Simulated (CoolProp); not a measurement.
A single-stage vapour-compression cycle with the fluid: evaporating at 262.15 K (dew point), condensing at 317.15 K (bubble point), superheat 5 K, subcooling 5 K, compressor efficiency 0.8, no pressure losses. The same conditions are run with several fluids, on thermodynamics alone (safety and materials aside).

Values from CoolProp's reference Helmholtz-energy equation of state of each fluid (R410A: Lemmon 2003; sulfur dioxide: Gao 2016; n-pentane: Thol 2019; R115: Lemmon 2016; CF3OCH3 (HFE-143m): Akasaka 2012; R236FA: Pan 2012). Blends and air are pseudo-pure fits.

Question: Rank R410A, sulfur dioxide, n-pentane, R115, CF3OCH3 (HFE-143m), R236FA by cooling COP, highest first.

Answer: n-pentane (3.19), sulfur dioxide (3.13), CF3OCH3 (HFE-143m) (2.97), R236FA (2.95), R410A (2.78), R115 (2.57)

```json
[
 {"fluid": "R410A", "pressure ratio": "4.83", "discharge temperature (K)": "356.1", "refrigerating effect (kJ/kg)": "159", "volumetric capacity (kJ/m³)": "3260"},
 {"fluid": "sulfur dioxide", "pressure ratio": "7.32", "discharge temperature (K)": "430.7", "refrigerating effect (kJ/kg)": "324", "volumetric capacity (kJ/m³)": "930"},
 {"fluid": "n-pentane", "pressure ratio": "9.12", "discharge temperature (K)": "324.6", "refrigerating effect (kJ/kg)": "287", "volumetric capacity (kJ/m³)": "136"},
 {"fluid": "R115", "pressure ratio": "4.70", "discharge temperature (K)": "319.6", "refrigerating effect (kJ/kg)": "63.7", "volumetric capacity (kJ/m³)": "1490"},
 {"fluid": "CF3OCH3 (HFE-143m)", "pressure ratio": "5.67", "discharge temperature (K)": "331.7", "refrigerating effect (kJ/kg)": "138", "volumetric capacity (kJ/m³)": "1140"},
 {"fluid": "R236FA", "pressure ratio": "7.33", "discharge temperature (K)": "320.3", "refrigerating effect (kJ/kg)": "107", "volumetric capacity (kJ/m³)": "507"}
]
```
